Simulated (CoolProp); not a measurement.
CHF3 (R23) at 293.15 K and 1.4 MPa is compressed adiabatically to 7.27 MPa with isentropic efficiency 0.7. Each further row changes one setting.

Computed with CoolProp (reference Helmholtz-energy equation of state, Penoncello 2003).

| case | work (kJ/kg) | final temperature (K) | final density (kg/m³) |
|---|---|---|---|
| as stated | 79.8 | 416.0 | 174 |
| efficiency 1 | 55.9 | 394.9 | 193 |
| efficiency 0.65 | 85.9 | 421.5 | 170 |
